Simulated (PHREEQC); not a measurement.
PHREEQC input (ion-association model, phreeqc.dat):

```
SOLUTION 1
  temp 25
  units mmol/kgw
  pH 7 charge
  Cl 64
  Cu(2) 32
  B 3.3
  F 13.2
END
```

Output (species under 1e-10 mol/kgw left out):

```
Initial solution 1.

-----------------------------Solution composition------------------------------

	Elements           Molality       Moles

	B                 3.300e-03   3.300e-03
	Cl                6.400e-02   6.400e-02
	Cu(2)             3.200e-02   3.200e-02
	F                 1.320e-02   1.320e-02

----------------------------Description of solution----------------------------

                                       pH  =   2.538      Charge balance
                                       pe  =   4.000
    Specific Conductance (µS/cm,  25°C)  = 7311
                        Density (g/cm³)  =   1.00124
                               Volume (L)  =   1.00341
                        Activity of water  =   0.998
                 Ionic strength (mol/kgw)  =   9.495e-02
                       Mass of water (kg)  =   1.000e+00
                 Total alkalinity (eq/kg)  =  -1.320e-02
                       Temperature (°C)  =  25.00
                  Electrical balance (eq)  =  -1.040e-11
 Percent error, 100*(Cat-|An|)/(Cat+|An|)  =  -0.00
                               Iterations  =   8
                                  Total H  = 1.110226e+02
                                  Total O  = 5.550964e+01

----------------------------Distribution of species----------------------------

                                               Log       Log       Log    mole V
   Species          Molality    Activity  Molality  Activity     Gamma  cm³/mol

   H+              3.504e-03   2.899e-03    -2.455    -2.538    -0.082      0.00
   H2O             5.551e+01   9.982e-01     1.744    -0.001     0.000     18.07
B             3.300e-03
   BF4-            1.980e-03   1.553e-03    -2.703    -2.809    -0.106     (0)
   H3BO3           1.005e-03   1.028e-03    -2.998    -2.988     0.009     39.23
   BF3OH-          2.219e-04   1.740e-04    -3.654    -3.760    -0.106     (0)
   BF2(OH)2-       9.237e-05   7.243e-05    -4.034    -4.140    -0.106     (0)
   BF(OH)3-        3.935e-07   3.086e-07    -6.405    -6.511    -0.106     (0)
   H2BO3-          2.601e-10   2.040e-10    -9.585    -9.690    -0.106     (0)
Cl            6.400e-02
   Cl-             6.191e-02   4.770e-02    -1.208    -1.322    -0.113     18.33
   CuCl+           2.007e-03   1.551e-03    -2.697    -2.809    -0.112      0.94
   CuCl2           3.888e-05   3.974e-05    -4.410    -4.401     0.009     31.02
   CuCl3-          8.701e-09   6.725e-09    -8.060    -8.172    -0.112     (0)
Cu(2)         3.200e-02
   Cu+2            2.974e-02   1.209e-02    -1.527    -1.918    -0.391    -25.97
   CuCl+           2.007e-03   1.551e-03    -2.697    -2.809    -0.112      0.94
   CuF+            2.115e-04   1.659e-04    -3.675    -3.780    -0.106     (0)
   CuCl2           3.888e-05   3.974e-05    -4.410    -4.401     0.009     31.02
   CuOH+           5.384e-08   4.161e-08    -7.269    -7.381    -0.112     (0)
   CuCl3-          8.701e-09   6.725e-09    -8.060    -8.172    -0.112     (0)
   Cu2(OH)2+2      2.004e-09   7.577e-10    -8.698    -9.120    -0.422     (0)
F             1.320e-02
   HF              3.208e-03   3.279e-03    -2.494    -2.484     0.009     12.50
   BF4-            1.980e-03   1.553e-03    -2.703    -2.809    -0.106     (0)
   F-              9.853e-04   7.542e-04    -3.006    -3.122    -0.116     -1.05
   BF3OH-          2.219e-04   1.740e-04    -3.654    -3.760    -0.106     (0)
   CuF+            2.115e-04   1.659e-04    -3.675    -3.780    -0.106     (0)
   BF2(OH)2-       9.237e-05   7.243e-05    -4.034    -4.140    -0.106     (0)
   HF2-            1.210e-05   9.491e-06    -4.917    -5.023    -0.106     22.32
   BF(OH)3-        3.935e-07   3.086e-07    -6.405    -6.511    -0.106     (0)

------------------------------Saturation indices-------------------------------

  Phase               SI** log IAP   log K(298 K,   1 atm)

  H2(g)           -13.12    -16.23   -3.10  H2
  H2O(g)           -1.50     -0.00    1.50  H2O
  O2(g)           -57.04    -59.93   -2.89  O2

**For a gas, SI = log10(fugacity). Fugacity = pressure * phi / 1 atm.
  For ideal gases, phi = 1.
```

This is a speciation only: nothing precipitates in the calculation. Real BF4- forms and hydrolyses slowly; the run takes it at equilibrium. Rows of some solids may be left out of the saturation table. The pe isn't typed and stays at its default of 4, so the indices of metals, sulfur and redox gases mean little. The printed conductance leaves out ions that have no diffusion coefficient in the database.
